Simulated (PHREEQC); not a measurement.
PHREEQC input (Pitzer model, pitzer.dat):

```
SOLUTION 1
  temp 20
  units mol/kgw
  pH 7 charge
  Cl 12.9
  Ca 3.4
  Mn 2
  Na 2.1
END
```

Output (species under 1e-10 mol/kgw left out):

```
Initial solution 1.

-----------------------------Solution composition------------------------------

	Elements           Molality       Moles

	Ca                3.400e+00   3.400e+00
	Cl                1.290e+01   1.290e+01
	Mn                2.000e+00   2.000e+00
	Na                2.100e+00   2.100e+00

----------------------------Description of solution----------------------------

                                       pH  =   4.704      Charge balance
                                       pe  =   4.000
    Specific Conductance (µS/cm,  20°C)  = 130878
                        Density (g/cm³)  =   1.43225
                               Volume (L)  =   1.22309
                        Activity of water  =   0.411
                 Ionic strength (mol/kgw)  =   1.830e+01
                       Mass of water (kg)  =   1.000e+00
                 Total alkalinity (eq/kg)  =  -1.367e-15
                       Temperature (°C)  =  20.00
                  Electrical balance (eq)  =   3.980e-15
 Percent error, 100*(Cat-|An|)/(Cat+|An|)  =   0.00
                               Iterations  =  17
                         Gamma iterations  =   8
                      Osmotic coefficient  =   2.41918
                         Density of water  =   0.99820
                                  Total H  = 1.110124e+02
                                  Total O  = 5.550622e+01

----------------------------Distribution of species----------------------------

                                                    MacInnes  MacInnes
                                MacInnes       Log       Log       Log    mole V
   Species          Molality    Activity  Molality  Activity     Gamma  cm³/mol

   H+              1.638e-07   1.979e-05    -6.786    -4.704     2.082      0.00
   OH-             1.638e-07   1.422e-10    -6.786    -9.847    -3.061     19.44
   H2O             5.551e+01   4.110e-01     1.744    -0.386     0.000     18.05
Ca            3.400e+00
   Ca+2            3.400e+00   1.000e+03     0.531     3.325     2.794    -10.44
Cl            1.290e+01
   Cl-             1.290e+01   1.395e+01     1.111     1.145     0.034     21.34
Mn            2.000e+00
   Mn+2            2.000e+00   1.415e+02     0.301     2.151     1.850    -12.75
Na            2.100e+00
   Na+             2.100e+00   1.938e+01     0.322     1.287     0.965      3.34

------------------------------Saturation indices-------------------------------

  Phase               SI** log IAP   log K(293 K,   1 atm)

  H2O(g)           -2.02     -0.39    1.63  H2O
  Halite            0.86      2.43    1.57  NaCl
  Portlandite     -11.18    -16.37   -5.19  Ca(OH)2

**For a gas, SI = log10(fugacity). Fugacity = pressure * phi / 1 atm.
  For ideal gases, phi = 1.
```

No solid was allowed to form. The solution is supersaturated, for example in Halite, so a real one may precipitate; this is no full list. In brines, pH and single-ion activities rest on the MacInnes convention. Rows of some solids may be left out of the saturation table. The pe isn't typed and stays at its default of 4, so the indices of metals, sulfur and redox gases mean little.
